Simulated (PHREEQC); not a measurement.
Acid mine or pickling water: an equilibrium model

Synthetic water in mmol/kgw, 20 °C, pH 1.88, pe 9:

```csv
constituent,mmol/kgw
Na,1.15
K,3
Ca,5.03
Mg,2.13
Cl,2.72
S(6),21.2
F,0.066
Zn,0.0196
Cu(2),0.113
```

Valence states are taken as typed.

Model: ion-association model, phreeqc.dat, run in PHREEQC.

**Question.** Give the saturation index SI = log(IAP/K) of Gypsum (CaSO4:2H2O), Fluorite (CaF2), before anything precipitates. Which could form?

**Answer.** Gypsum -0.48; Fluorite -3.05. All of them are undersaturated. (pH 1.88.)
